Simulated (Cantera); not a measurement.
What does this Cantera script print?

```python
import numpy as np
import cantera as ct

gas_names = [...]  # 87 gases of nasa_gas.yaml made of C, H, Si
cond_names = """
    C(gr) C6H6(L) C7H8(L) C8H18(L),n-octa Si(cr) Si(L) SiC(b)
""".split()


# ... load() reads the species with a 1 bar reference pressure and builds the phases ...
atoms = {
    'SiH4': {'Si': 1, 'H': 4},
    'CH4': {'C': 1, 'H': 4},
    'H2': {'H': 2},
}
top_T = {'C(gr)': 4500, 'SiC(b)': 3050}  # K; cautious upper limits of use, not melting points


# ... equilibrate(T, P, feed) seeds the gas with the atoms and calls Mixture.equilibrate('TP', solver="vcs", rtol=1e-11, max_steps=5000) ...
results = []
feed = {'SiH4': 1, 'CH4': 0.17, 'H2': 160}  # mol
for P in [100, 240, 560, 1300, 3200, 7500, 18000, 42000, 100000]:
    for T in [1723, 1773, 1823, 1873, 1923, 1973, 2023, 2073, 2123, 2173, 2223, 2273]:
        mix = equilibrate(T, P, feed)
        results.append((T, P, feed, dict(zip(mix.species_names, mix.species_moles))))

for T, P, feed, n in results:
    print(f"{T:7g} {P:10.4g}  " + (" + ".join(c for c in cond_names if n.get(c, 0) > 1e-12) or "gas only"))
```

Result:

```
   1723        100  Si(L) + SiC(b)
   1773        100  Si(L) + SiC(b)
   1823        100  Si(L) + SiC(b)
   1873        100  SiC(b)
   1923        100  SiC(b)
   1973        100  SiC(b)
   2023        100  gas only
   2073        100  gas only
   2123        100  gas only
   2173        100  gas only
   2223        100  gas only
   2273        100  gas only
   1723        240  Si(L) + SiC(b)
   1773        240  Si(L) + SiC(b)
   1823        240  Si(L) + SiC(b)
   1873        240  Si(L) + SiC(b)
   1923        240  SiC(b)
   1973        240  SiC(b)
   2023        240  SiC(b)
   2073        240  gas only
   2123        240  gas only
   2173        240  gas only
   2223        240  gas only
   2273        240  gas only
   1723        560  Si(L) + SiC(b)
   1773        560  Si(L) + SiC(b)
   1823        560  Si(L) + SiC(b)
   1873        560  Si(L) + SiC(b)
   1923        560  Si(L) + SiC(b)
   1973        560  SiC(b)
   2023        560  SiC(b)
   2073        560  SiC(b)
   2123        560  gas only
   2173        560  gas only
   2223        560  gas only
   2273        560  gas only
   1723       1300  Si(L) + SiC(b)
   1773       1300  Si(L) + SiC(b)
   1823       1300  Si(L) + SiC(b)
   1873       1300  Si(L) + SiC(b)
   1923       1300  Si(L) + SiC(b)
   1973       1300  Si(L) + SiC(b)
   2023       1300  SiC(b)
   2073       1300  SiC(b)
   2123       1300  SiC(b)
   2173       1300  gas only
   2223       1300  gas only
   2273       1300  gas only
   1723       3200  Si(L) + SiC(b)
   1773       3200  Si(L) + SiC(b)
   1823       3200  Si(L) + SiC(b)
   1873       3200  Si(L) + SiC(b)
   1923       3200  Si(L) + SiC(b)
   1973       3200  Si(L) + SiC(b)
   2023       3200  Si(L) + SiC(b)
   2073       3200  Si(L) + SiC(b)
   2123       3200  SiC(b)
   2173       3200  SiC(b)
   2223       3200  gas only
   2273       3200  gas only
   1723       7500  Si(L) + SiC(b)
   1773       7500  Si(L) + SiC(b)
   1823       7500  Si(L) + SiC(b)
   1873       7500  Si(L) + SiC(b)
   1923       7500  Si(L) + SiC(b)
   1973       7500  Si(L) + SiC(b)
   2023       7500  Si(L) + SiC(b)
   2073       7500  Si(L) + SiC(b)
   2123       7500  Si(L) + SiC(b)
   2173       7500  Si(L) + SiC(b)
   2223       7500  SiC(b)
   2273       7500  gas only
   1723    1.8e+04  Si(L) + SiC(b)
   1773    1.8e+04  Si(L) + SiC(b)
   1823    1.8e+04  Si(L) + SiC(b)
   1873    1.8e+04  Si(L) + SiC(b)
   1923    1.8e+04  Si(L) + SiC(b)
   1973    1.8e+04  Si(L) + SiC(b)
   2023    1.8e+04  Si(L) + SiC(b)
   2073    1.8e+04  Si(L) + SiC(b)
   2123    1.8e+04  Si(L) + SiC(b)
   2173    1.8e+04  Si(L) + SiC(b)
   2223    1.8e+04  Si(L) + SiC(b)
   2273    1.8e+04  SiC(b)
   1723    4.2e+04  Si(L) + SiC(b)
   1773    4.2e+04  Si(L) + SiC(b)
   1823    4.2e+04  Si(L) + SiC(b)
   1873    4.2e+04  Si(L) + SiC(b)
   1923    4.2e+04  Si(L) + SiC(b)
   1973    4.2e+04  Si(L) + SiC(b)
   2023    4.2e+04  Si(L) + SiC(b)
   2073    4.2e+04  Si(L) + SiC(b)
   2123    4.2e+04  Si(L) + SiC(b)
   2173    4.2e+04  Si(L) + SiC(b)
   2223    4.2e+04  Si(L) + SiC(b)
   2273    4.2e+04  Si(L) + SiC(b)
   1723      1e+05  Si(L) + SiC(b)
   1773      1e+05  Si(L) + SiC(b)
   1823      1e+05  Si(L) + SiC(b)
   1873      1e+05  Si(L) + SiC(b)
   1923      1e+05  Si(L) + SiC(b)
   1973      1e+05  Si(L) + SiC(b)
   2023      1e+05  Si(L) + SiC(b)
   2073      1e+05  Si(L) + SiC(b)
   2123      1e+05  Si(L) + SiC(b)
   2173      1e+05  Si(L) + SiC(b)
   2223      1e+05  Si(L) + SiC(b)
   2273      1e+05  Si(L) + SiC(b)
```

Equilibrium computed with Cantera from the NASA thermochemical tables; the gas is ideal and each condensed phase is pure. Mutual solubility and eutectic melting of coexisting phases are not modelled.
